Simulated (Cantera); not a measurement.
An adiabatic, constant-volume homogeneous reactor starts with 7.82 % CH4, 0.328 % C2H6, 19.3 % O2, 72.5 % N2, equivalence ratio 0.87, at 1325 K and 975 Torr.

Cantera simulation using GRI-Mech 3.0 (53 species, 325 reactions); the numbers are that mechanism's predictions, not measurements.

One state of this run: T (K) = 2827; P (bar) = 2.87; x CH4 = <1e-12; x C2H6 = <1e-12; x O2 = 0.0311; x H2O2 = 5.37e-7; x CH3 = <1e-12; x CH2CO = <1e-12; x H2 = 0.0111. x: mole fraction; the columns are a selection and need not sum to one.

### Question
Which value of t (s) does it belong to?
A) 0.0620
B) 2.65e-5
C) 7.29e-6
D) 2.00e-6

### Answer
A, 0.0620
